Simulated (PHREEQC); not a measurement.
Predominance of Cd at 25 °C: total Cd 0.001 mol/kgw, in an inert sodium salt; pH is set by adding NaOH or an inert acid, and the ionic strength runs from 0.11 to 0.50 mol/kgw over the map. No CO2 enters from the air. The second axis is log10 of total C(4) in mol/kgw; Cd is present as Cd, under 0.21 atm of O2. Solids allowed: Cd(OH)2, Otavite. Others were left out.  Each point names the form that holds most of the Cd.

All values are PHREEQC results (ion-association model, wateq4f.dat), not measurements.

```
log total C(4) | pH from 2 to 12 in steps of 0.62
    -1 | A  A  A  A  A  B  B  B  B  B  B  B  B  B  B  B  C
 -1.33 | A  A  A  A  A  B  B  B  B  B  B  B  B  B  B  B  C
 -1.67 | A  A  A  A  A  B  B  B  B  B  B  B  B  B  B  B  C
    -2 | A  A  A  A  A  A  B  B  B  B  B  B  B  B  B  B  C
 -2.33 | A  A  A  A  A  A  B  B  B  B  B  B  B  B  B  C  C
 -2.67 | A  A  A  A  A  A  B  B  B  B  B  B  B  B  B  C  C
    -3 | A  A  A  A  A  A  A  B  B  B  B  B  B  B  B  C  C
 -3.33 | A  A  A  A  A  A  A  A  A  A  A  B  C  C  C  C  C
 -3.67 | A  A  A  A  A  A  A  A  A  A  A  C  C  C  C  C  C
    -4 | A  A  A  A  A  A  A  A  A  A  A  C  C  C  C  C  C
 -4.33 | A  A  A  A  A  A  A  A  A  A  A  C  C  C  C  C  C
 -4.67 | A  A  A  A  A  A  A  A  A  A  A  C  C  C  C  C  C
    -5 | A  A  A  A  A  A  A  A  A  A  A  C  C  C  C  C  C
```

Key: A = Cd+2, B = Otavite (solid), C = Cd(OH)2 (solid).

Phases and species missing from the database can't appear, and slow reactions may keep a real system off this map.
